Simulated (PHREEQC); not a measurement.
# Buffer

Dissolve 0.12 mol KHCO3, 0.00059 mol Na2HPO4 and 0.68 mol NaCl per kg of water at 25 °C. Closed to the air; pH follows from the charge balance.

Equilibrium calculation in PHREEQC: ion-association model, wateq4f.dat.

No solid was allowed to form.

Question: Estimate the pH, ionic strength.

Answer: pH 7.68; ionic strength 0.786 mol/kgw.

Question: In which forms is C present?

Answer: HCO3- 83 %, NaHCO3 12 %, CO2 2.2 %, NaCO3- 1.6 %, CO3-2 0.6 % of the C.

Ionic strength above about 0.7 mol/kgw puts this run outside the model's range. H3PO4, which wateq4f.dat lacks, is added to it with the constant of phreeqc.dat.
